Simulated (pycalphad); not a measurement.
An equivalent pycalphad script:

```python
from pycalphad import Database, equilibrium, calculate, variables as v
import numpy as np
db = Database('COST507.tdb')
comps = ['AL', 'N', 'VA']
phases = ['ALN', 'FCC_A1', 'GAS', 'LIQUID']
eq = equilibrium(db, comps, phases, {v.X('N'): 0.446, v.T: np.arange(2900, 499, -50), v.P: 101325, v.N: 1}, output=['HM', 'SM'])
```

Source of the numbers: pycalphad with the COST 507 light-alloy database (1999); pressure 1 atm. The data set is of 1999 and partly superseded. Amounts are mole fractions of atoms. Kinetics are ignored, which matters at the lower temperatures.

Results at three of the temperatures:

```
T = 1750.00 K, P = 101325 Pa, N = 1 mol of atoms
G = -199555 J/mol, H = -105820 J/mol, S = 53.56 J/(mol K)  (SER reference)
chemical potentials (J/mol): Al -105189, N -316771
phase             fraction      x(Al)       x(N)
ALN                 0.8918     0.5000     0.5000
LIQUID              0.1082     0.9991   0.000939
```

```
T = 1500.00 K, P = 101325 Pa, N = 1 mol of atoms
G = -186650 J/mol, H = -112280 J/mol, S = 49.58 J/(mol K)  (SER reference)
chemical potentials (J/mol): Al -82932, N -315483
phase             fraction      x(Al)       x(N)
ALN                 0.8918     0.5000     0.5000
LIQUID              0.1082     0.9993   0.000728
```

```
T = 1100.00 K, P = 101325 Pa, N = 1 mol of atoms
G = -168321 J/mol, H = -122465 J/mol, S = 41.69 J/(mol K)  (SER reference)
chemical potentials (J/mol): Al -50194, N -315052
phase             fraction      x(Al)       x(N)
ALN                 0.8919     0.5000     0.5000
LIQUID              0.1081     0.9996    0.00038
```

Changes of the phase set, refined by bisection:

```csv
T (K),phases above,phases below
2722.5,gas,gas + liquid
2707.8,gas + liquid,ALN + liquid
933.3,ALN + liquid,ALN + fcc
```

Database names, with the compositions (at.%) that they take in these runs: ALN: Al 50 N 50.
